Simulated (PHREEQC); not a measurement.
NH3 is added in steps, without added water, to 1 kg of water holding 0.061 mol NH4HF2, 0.0086 mol H2SiF6, 0.035 mol H3PO4 and 0.0043 mol H2SO4, at 30 °C. O2 is buffered at 0.21 atm. CO2 from the air is kept out. Nothing may precipitate in this run.

Base run: PHREEQC, ion-association model, phreeqc.dat. Each further column changes one thing. The table gives HF (mol/kgw).

```json
[
 {"NH3 added (mol)": "0", "base": "0.0957", "diluted 100-fold with water": "0.000851", "H3PO4 from 0.035 to 0.175 mol/kgw": "0.113", "0.006 mol/kgw KOH added": "0.0918", "solids may form": "0.0957"},
 {"NH3 added (mol)": "0.01875", "base": "0.0825", "diluted 100-fold with water": "3.29e-10", "H3PO4 from 0.035 to 0.175 mol/kgw": "0.110", "0.006 mol/kgw KOH added": "0.0778", "solids may form": "0.0825"},
 {"NH3 added (mol)": "0.04688", "base": "0.0591", "diluted 100-fold with water": "1.32e-10", "H3PO4 from 0.035 to 0.175 mol/kgw": "0.105", "0.006 mol/kgw KOH added": "0.0539", "solids may form": "0.0591"},
 {"NH3 added (mol)": "0.06563", "base": "0.0429", "diluted 100-fold with water": "9.66e-11", "H3PO4 from 0.035 to 0.175 mol/kgw": "0.101", "0.006 mol/kgw KOH added": "0.0379", "solids may form": "0.0429"},
 {"NH3 added (mol)": "0.09375", "base": "0.0201", "diluted 100-fold with water": "7.04e-11", "H3PO4 from 0.035 to 0.175 mol/kgw": "0.0929", "0.006 mol/kgw KOH added": "0.0155", "solids may form": "0.0201"},
 {"NH3 added (mol)": "0.1125", "base": "0.00637", "diluted 100-fold with water": "6.02e-11", "H3PO4 from 0.035 to 0.175 mol/kgw": "0.0864", "0.006 mol/kgw KOH added": "0.00240", "solids may form": "0.00637"},
 {"NH3 added (mol)": "0.1406", "base": "0.000129", "diluted 100-fold with water": "5.00e-11", "H3PO4 from 0.035 to 0.175 mol/kgw": "0.0744", "0.006 mol/kgw KOH added": "0.000109", "solids may form": "0.000144"},
 {"NH3 added (mol)": "0.1594", "base": "7.45e-5", "diluted 100-fold with water": "4.51e-11", "H3PO4 from 0.035 to 0.175 mol/kgw": "0.0648", "0.006 mol/kgw KOH added": "5.82e-5", "solids may form": "9.45e-5"},
 {"NH3 added (mol)": "0.1875", "base": "7.49e-6", "diluted 100-fold with water": "3.96e-11", "H3PO4 from 0.035 to 0.175 mol/kgw": "0.0483", "0.006 mol/kgw KOH added": "3.68e-6", "solids may form": "7.45e-6"},
 {"NH3 added (mol)": "0.2062", "base": "1.36e-6", "diluted 100-fold with water": "3.67e-11", "H3PO4 from 0.035 to 0.175 mol/kgw": "0.0363", "0.006 mol/kgw KOH added": "9.88e-7", "solids may form": "1.34e-6"},
 {"NH3 added (mol)": "0.2344", "base": "5.11e-7", "diluted 100-fold with water": "3.32e-11", "H3PO4 from 0.035 to 0.175 mol/kgw": "0.0176", "0.006 mol/kgw KOH added": "4.40e-7", "solids may form": "5.04e-7"},
 {"NH3 added (mol)": "0.2531", "base": "3.59e-7", "diluted 100-fold with water": "3.13e-11", "H3PO4 from 0.035 to 0.175 mol/kgw": "0.00579", "0.006 mol/kgw KOH added": "3.20e-7", "solids may form": "3.54e-7"},
 {"NH3 added (mol)": "0.2812", "base": "2.48e-7", "diluted 100-fold with water": "2.89e-11", "H3PO4 from 0.035 to 0.175 mol/kgw": "0.000216", "0.006 mol/kgw KOH added": "2.27e-7", "solids may form": "2.44e-7"},
 {"NH3 added (mol)": "0.3", "base": "2.05e-7", "diluted 100-fold with water": "2.75e-11", "H3PO4 from 0.035 to 0.175 mol/kgw": "0.000134", "0.006 mol/kgw KOH added": "1.90e-7", "solids may form": "2.02e-7"}
]
```

In at least one series the solution becomes supersaturated in solids that the run did not let form, among them SiO2(a). SiF6-2 is the database's only silicon fluoride. Solids allowed in the column 'solids may form': SiO2(a).
